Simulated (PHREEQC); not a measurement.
PHREEQC input (ion-association model, phreeqc.dat):

```
SOLUTION 1
  temp 20
  units mol/kgw
  pH 7 charge
  F 0.138
  N(-3) 0.039
  Si 0.01
  P 0.021
  Cl 0.17
END
```

Output (species under 1e-10 mol/kgw left out):

```
Initial solution 1.

-----------------------------Solution composition------------------------------

	Elements           Molality       Moles

	Cl                1.700e-01   1.700e-01
	F                 1.380e-01   1.380e-01
	N(-3)             3.900e-02   3.900e-02
	P                 2.100e-02   2.100e-02
	Si                1.000e-02   1.000e-02

----------------------------Description of solution----------------------------

                                       pH  =   0.912      Charge balance
                                       pe  =   4.000
    Specific Conductance (µS/cm,  20°C)  = 48802
                        Density (g/cm³)  =   1.00393
                               Volume (L)  =   1.00797
                        Activity of water  =   0.992
                 Ionic strength (mol/kgw)  =   2.025e-01
                       Mass of water (kg)  =   1.000e+00
                 Total alkalinity (eq/kg)  =  -2.900e-01
                       Temperature (°C)  =  20.00
                  Electrical balance (eq)  =   1.049e-10
 Percent error, 100*(Cat-|An|)/(Cat+|An|)  =   0.00
                               Iterations  =  11
                                  Total H  = 1.114604e+02
                                  Total O  = 5.559022e+01

----------------------------Distribution of species----------------------------

                                               Log       Log       Log    mole V
   Species          Molality    Activity  Molality  Activity     Gamma  cm³/mol

   H+              1.535e-01   1.225e-01    -0.814    -0.912    -0.098      0.00
   H2O             5.551e+01   9.920e-01     1.744    -0.003     0.000     18.05
Cl            1.700e-01
   Cl-             1.700e-01   1.218e-01    -0.770    -0.914    -0.145     18.28
F             1.380e-01
   HF              7.694e-02   8.061e-02    -1.114    -1.094     0.020     12.26
   SiF6-2          1.000e-02   2.992e-03    -2.000    -2.524    -0.524     43.74
   F-              6.776e-04   4.796e-04    -3.169    -3.319    -0.150     -1.01
   HF2-            1.902e-04   1.422e-04    -3.721    -3.847    -0.126     22.19
N(-3)         3.900e-02
   NH4+            3.900e-02   2.659e-02    -1.409    -1.575    -0.166     18.08
P             2.100e-02
   H3PO4           1.940e-02   2.032e-02    -1.712    -1.692     0.020     47.12
   H2PO4-          1.602e-03   1.197e-03    -2.795    -2.922    -0.127     33.91
   HPO4-2          1.970e-09   5.895e-10    -8.706    -9.230    -0.524      8.36
Si            1.000e-02
   SiF6-2          1.000e-02   2.992e-03    -2.000    -2.524    -0.524     43.74
   H4SiO4          4.174e-10   4.373e-10    -9.379    -9.359     0.020     52.53

------------------------------Saturation indices-------------------------------

  Phase               SI** log IAP   log K(293 K,   1 atm)

  Chalcedony       -5.74     -9.35   -3.61  SiO2
  H2(g)            -9.86    -12.95   -3.09  H2
  H2O(g)           -1.64     -0.00    1.63  H2O
  NH3(g)          -11.97    -10.06    1.90  NH3
  O2(g)           -65.27    -68.13   -2.85  O2
  Quartz           -5.30     -9.35   -4.06  SiO2
  SiO2(a)          -6.60     -9.35   -2.75  SiO2

**For a gas, SI = log10(fugacity). Fugacity = pressure * phi / 1 atm.
  For ideal gases, phi = 1.
```

Precipitation was switched off in this run. Species that the database lacks are ignored. SiF6-2 is the database's only silicon fluoride. Rows of some solids may be left out of the saturation table. The pe isn't typed and stays at its default of 4, so the indices of metals, sulfur and redox gases mean little. The printed conductance leaves out ions that have no diffusion coefficient in the database.
